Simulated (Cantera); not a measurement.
Charge: 1 mol Al₂O₃, 0.14 mol MgCl₂, 5.9 mol O₂, equilibrated at 1627 °C and 101000 Pa.

Method: chemical equilibrium by Gibbs-energy minimisation in Cantera with the NASA 1993 tables (ideal gas, pure condensed phases). Candidate condensed phases: Al, AlCl₃, Al₂O₃, Mg, MgAl₂O₄, MgCl₂, MgO; 22 gas species. Mutual solubility and eutectic melting of coexisting phases are not modelled. Condensed phases not in the tables: alloys, solid solutions and most ternary compounds. Rates play no part.

Base state: O₂ 0.960, Cl 0.0334, Cl₂ 0.00463, MgCl₂ 0.00145, ClO 0.000537, O 0.000290 (mole fractions); condensed: Al₂O₃(s) + MgAl₂O₄(s).

Task: What changes in the equilibrium state with this change: temperature from 1627 °C to 702 °C?

Result: 
```
species            before    after
---------------  --------  -------
O₂                  0.960    0.977
Cl₂               0.00463   0.0234
Cl                 0.0334  4.03e-5
MgCl₂             0.00145  1.29e-8
O                0.000290    <1e-9
ClO              0.000537  2.67e-6
Al₂O₃(s), mol       0.869    0.860
MgAl₂O₄(s), mol     0.131    0.140
```
Condensed phases not in the tables: AlOCl, alloys, solid solutions and most ternary compounds.

Task: What changes in the equilibrium state with this change: pressure from 101000 Pa to 390 Pa?

Result: 
```tsv
species	before	after
O₂	0.960	0.950
Cl	0.0334	0.0453
O	0.000290	0.00466
Cl₂	0.00463	3.28e-5
MgCl₂	0.00145	0.000167
ClO	0.000537	4.50e-5
Al₂O₃(s), mol	0.869	0.861
MgAl₂O₄(s), mol	0.131	0.139
```
